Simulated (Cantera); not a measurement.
Mixture: 8.00 % C₂H₄, 20.0 % O₂, 72.0 % N₂, equivalence ratio 1.2, at 10.0 bar, adiabatic and at constant pressure. Ignition delay is the time to a rise of 400 K.

Cantera simulation using GRI-Mech 3.0 (53 species, 325 reactions); the numbers are that mechanism's predictions, not measurements. GRI-Mech 3.0 was tuned for natural gas; its chemistry of ethylene as a main component is partial and can be far from experiment.

At T0 = 1273 K, what is the delay, and which 7 reactions control it most (d ln τ / d ln k, from doubling and halving each rate constant)?

The delay is 0.167 ms.
```json
[
 {"reaction": "C2H3 + O2 <=> CH2CHO + O", "d ln τ / d ln k": "-1.36", "faster rate": "shortens it"},
 {"reaction": "H + O2 <=> O + OH", "d ln τ / d ln k": "-1.25", "faster rate": "shortens it"},
 {"reaction": "C2H3 + O2 <=> CH2O + HCO", "d ln τ / d ln k": "1.23", "faster rate": "lengthens it"},
 {"reaction": "C2H4 + H (+M) <=> C2H5 (+M)", "d ln τ / d ln k": "0.62", "faster rate": "lengthens it"},
 {"reaction": "C2H4 + O <=> CH2CHO + H", "d ln τ / d ln k": "-0.51", "faster rate": "shortens it"},
 {"reaction": "C2H4 + O <=> CH3 + HCO", "d ln τ / d ln k": "0.50", "faster rate": "lengthens it"},
 {"reaction": "H + O2 + N2 <=> HO2 + N2", "d ln τ / d ln k": "0.48", "faster rate": "lengthens it"}
]
```
